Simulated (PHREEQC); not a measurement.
PHREEQC input (ion-association model, wateq4f.dat):

```
SOLUTION_MASTER_SPECIES
  Tma  Tma+  0  Tma  74.145  # tetramethylammonium, taken as a free cation
SOLUTION_SPECIES
  Tma+ = Tma+
    -log_k 0
    -gamma 4.0 0
SOLUTION 1
  temp 25
  units mol/kgw
  pH 7 charge
  Tma 0.63
  B 0.00082
  Cl 0.32
END
```

Output (species under 1e-08 mol/kgw left out):

```
Initial solution 1.

-----------------------------Solution composition------------------------------

	Elements           Molality       Moles

	B                 8.200e-04   8.200e-04
	Cl                3.200e-01   3.200e-01
	Tma               6.300e-01   6.300e-01

----------------------------Description of solution----------------------------

                                       pH  =  13.287      Charge balance
                                       pe  =   4.000
                        Activity of water  =   0.979
                 Ionic strength (mol/kgw)  =   6.300e-01
                       Mass of water (kg)  =   1.000e+00
                 Total alkalinity (eq/kg)  =   3.100e-01
                       Temperature (°C)  =  25.00
                  Electrical balance (eq)  =  -4.313e-11
 Percent error, 100*(Cat-|An|)/(Cat+|An|)  =  -0.00
                               Iterations  =  10
                                  Total H  = 1.113233e+02
                                  Total O  = 5.581786e+01

----------------------------Distribution of species----------------------------

                                               Log       Log       Log    mole V
   Species          Molality    Activity  Molality  Activity     Gamma  cm³/mol

   OH-             3.092e-01   1.899e-01    -0.510    -0.721    -0.212     (0)
   H2O             5.551e+01   9.786e-01     1.744    -0.009     0.000     18.07
B             8.200e-04
   H2BO3-          8.200e-04   4.664e-04    -3.086    -3.331    -0.245     (0)
   H3BO3           3.616e-08   4.181e-08    -7.442    -7.379     0.063     (0)
Cl            3.200e-01
   Cl-             3.200e-01   2.009e-01    -0.495    -0.697    -0.202     (0)
Tma           6.300e-01
   Tma+            6.300e-01   3.992e-01    -0.201    -0.399    -0.198     (0)

------------------------------Saturation indices-------------------------------

  Phase               SI** log IAP   log K(298 K,   1 atm)

  H2(g)           -34.57    -37.72   -3.15  H2
  H2O(g)           -1.52     -0.01    1.51  H2O
  O2(g)           -14.06    -16.95   -2.89  O2

**For a gas, SI = log10(fugacity). Fugacity = pressure * phi / 1 atm.
  For ideal gases, phi = 1.
```

This is a speciation only: nothing precipitates in the calculation. (CH3)4N+ isn't in the database: it is added as a free cation with an ion size of 4 Å. Rows of some solids may be left out of the saturation table. The pe isn't typed and stays at its default of 4, so the indices of metals, sulfur and redox gases mean little.
